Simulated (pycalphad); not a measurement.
Al-Cr solution, phase liquid, at 1900 K; mixing quantities and activities refer to the pure elements in the same phase at that temperature, stable or not. Over part of the range this solution is metastable.

CALPHAD calculation (pycalphad, COST 507 light-alloy database (1999)), 1 atm. These are 1990s assessments: newer ones move some temperatures and phases.

```json
[
 {"x(Cr)": "0.02", "ΔH mix (kJ/mol)": "-0.78", "ΔG mix (kJ/mol)": "-2.32", "excess S (J/mol/K)": "-0.00", "a(Al)": "0.978", "a(Cr)": "0.00185", "stable as one phase?": "yes"},
 {"x(Cr)": "0.05", "ΔH mix (kJ/mol)": "-1.85", "ΔG mix (kJ/mol)": "-4.98", "excess S (J/mol/K)": "-0.00", "a(Al)": "0.941", "a(Cr)": "0.00577", "stable as one phase?": "yes"},
 {"x(Cr)": "0.1", "ΔH mix (kJ/mol)": "-3.40", "ΔG mix (kJ/mol)": "-8.54", "excess S (J/mol/K)": "-0.00", "a(Al)": "0.868", "a(Cr)": "0.0161", "stable as one phase?": "yes"},
 {"x(Cr)": "0.2", "ΔH mix (kJ/mol)": "-5.70", "ΔG mix (kJ/mol)": "-13.60", "excess S (J/mol/K)": "0.00", "a(Al)": "0.699", "a(Cr)": "0.0565", "stable as one phase?": "yes"},
 {"x(Cr)": "0.3", "ΔH mix (kJ/mol)": "-7.01", "ΔG mix (kJ/mol)": "-16.66", "excess S (J/mol/K)": "0.00", "a(Al)": "0.530", "a(Cr)": "0.131", "stable as one phase?": "yes"},
 {"x(Cr)": "0.4", "ΔH mix (kJ/mol)": "-7.49", "ΔG mix (kJ/mol)": "-18.12", "excess S (J/mol/K)": "0.00", "a(Al)": "0.383", "a(Cr)": "0.240", "stable as one phase?": "yes"},
 {"x(Cr)": "0.5", "ΔH mix (kJ/mol)": "-7.25", "ΔG mix (kJ/mol)": "-18.20", "excess S (J/mol/K)": "0.00", "a(Al)": "0.265", "a(Cr)": "0.376", "stable as one phase?": "yes"},
 {"x(Cr)": "0.6", "ΔH mix (kJ/mol)": "-6.43", "ΔG mix (kJ/mol)": "-17.06", "excess S (J/mol/K)": "0.00", "a(Al)": "0.178", "a(Cr)": "0.523", "stable as one phase?": "no: bcc + liquid"},
 {"x(Cr)": "0.7", "ΔH mix (kJ/mol)": "-5.17", "ΔG mix (kJ/mol)": "-14.82", "excess S (J/mol/K)": "0.00", "a(Al)": "0.114", "a(Cr)": "0.664", "stable as one phase?": "no: bcc + liquid"},
 {"x(Cr)": "0.8", "ΔH mix (kJ/mol)": "-3.58", "ΔG mix (kJ/mol)": "-11.49", "excess S (J/mol/K)": "0.00", "a(Al)": "0.0675", "a(Cr)": "0.790", "stable as one phase?": "no: bcc"},
 {"x(Cr)": "0.9", "ΔH mix (kJ/mol)": "-1.82", "ΔG mix (kJ/mol)": "-6.95", "excess S (J/mol/K)": "-0.00", "a(Al)": "0.0317", "a(Cr)": "0.900", "stable as one phase?": "no: bcc"},
 {"x(Cr)": "0.95", "ΔH mix (kJ/mol)": "-0.91", "ΔG mix (kJ/mol)": "-4.04", "excess S (J/mol/K)": "-0.00", "a(Al)": "0.0158", "a(Cr)": "0.950", "stable as one phase?": "no: bcc"},
 {"x(Cr)": "0.98", "ΔH mix (kJ/mol)": "-0.36", "ΔG mix (kJ/mol)": "-1.91", "excess S (J/mol/K)": "-0.00", "a(Al)": "0.00635", "a(Cr)": "0.980", "stable as one phase?": "no: bcc"}
]
```
